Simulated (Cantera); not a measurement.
Input (Python, Cantera):

```python
import numpy as np
import cantera as ct

gas = ct.Solution("gri30.yaml")
gas.TPX = 1200, 960000, {'C2H4': 0.013, 'O2': 0.01, 'N2': 1}
reactor = ct.IdealGasConstPressureReactor(gas, energy="off", clone=False)
net = ct.ReactorNet([reactor])
net.rtol, net.atol = 1e-08, 1e-18
show = ['C2H4', 'O2', 'H2O', 'NO2', 'NO', 'CO2', 'H2O2']
times = np.geomspace(0.0001, 2, 14)

steps = ct.SolutionArray(gas, extra=["t"])
rows = []
print(f"{'t/s':>10s}{'T/K':>9s}{'P/Pa':>11s}" + "".join(f"{s:>11s}" for s in show))
for t in times:
    while net.time < t:
        t_next = net.step()
        steps.append(gas.state, t=t_next)
    rows.append([np.interp(t, steps.t, y) for y in (steps.T, steps.P, *steps(*show).X.T)])
    print(f"{t:10.3e}{rows[-1][0]:9.1f}{rows[-1][1]:11.4g}" + "".join(f"{x:11.3e}" for x in rows[-1][2:]))
rate = np.gradient(steps.T, steps.t)
print("integrator steps:", len(steps.t))
if steps.T.max() > steps.T[0] + 200:
    print(f"time of steepest temperature rise: {steps.t[rate.argmax()]:.4e} s")
gas.TPX = 1200, 960000, {'C2H4': 0.013, 'O2': 0.01, 'N2': 1}
gas.equilibrate("TP")
print(f"equilibrium (TP): T = {gas.T:.1f} K  " + "  ".join(f"{s} {gas[s].X[0]:.3e}" for s in show))
```

Result:

```
       t/s      T/K       P/Pa       C2H4         O2        H2O        NO2         NO        CO2       H2O2
 1.000e-04   1200.0    9.6e+05  1.271e-02  9.775e-03  2.062e-11  4.633e-27  4.843e-21  2.213e-15  8.935e-17
 2.142e-04   1200.0    9.6e+05  1.271e-02  9.775e-03  1.042e-10  1.626e-25  2.413e-20  1.953e-14  2.555e-15
 4.589e-04   1200.0    9.6e+05  1.271e-02  9.775e-03  1.363e-09  3.280e-23  3.131e-19  3.639e-13  4.222e-13
 9.830e-04   1200.0    9.6e+05  1.270e-02  9.770e-03  6.760e-07  5.655e-18  4.284e-16  3.678e-10  2.883e-08
 2.106e-03   1200.0    9.6e+05  5.912e-03  1.934e-03  5.045e-03  8.727e-11  1.035e-09  3.328e-04  6.318e-07
 4.511e-03   1200.0    9.6e+05  4.940e-03  7.172e-04  5.720e-03  2.758e-11  5.650e-10  4.518e-04  5.792e-08
 9.663e-03   1200.0    9.6e+05  4.447e-03  2.560e-04  5.930e-03  7.041e-12  2.795e-10  5.086e-04  7.829e-09
 2.070e-02   1200.0    9.6e+05  4.131e-03  8.689e-05  5.990e-03  1.684e-12  1.502e-10  5.354e-04  1.273e-09
 4.434e-02   1200.0    9.6e+05  3.870e-03  2.754e-05  6.002e-03  3.932e-13  9.649e-11  5.491e-04  2.284e-10
 9.498e-02   1200.0    9.6e+05  3.605e-03  7.168e-06  5.999e-03  8.248e-14  7.422e-11  5.581e-04  3.797e-11
 2.035e-01   1200.0    9.6e+05  3.306e-03  1.228e-06  5.990e-03  1.273e-14  6.662e-11  5.667e-04  4.544e-12
 4.358e-01   1200.0    9.6e+05  2.966e-03  8.860e-08  5.977e-03  8.700e-16  6.433e-11  5.783e-04  2.590e-13
 9.336e-01   1200.0    9.6e+05  2.603e-03  8.213e-10  5.953e-03  6.800e-18  5.579e-11  5.985e-04  2.225e-15
 2.000e+00   1200.0    9.6e+05  2.336e-03  7.473e-14  5.911e-03  1.206e-20  3.260e-11  6.387e-04  1.830e-17
integrator steps: 2164
equilibrium (TP): T = 1200.0 K  C2H4 3.559e-05  O2 3.185e-26  H2O 6.858e-07  NO2 1.717e-30  NO 8.449e-17  CO2 6.044e-07  H2O2 9.085e-27
```

Detailed kinetics in Cantera: GRI-Mech 3.0 (53 species, 325 reactions). GRI-Mech 3.0 was tuned for natural gas; its chemistry of ethylene as a main component is partial and can be far from experiment.
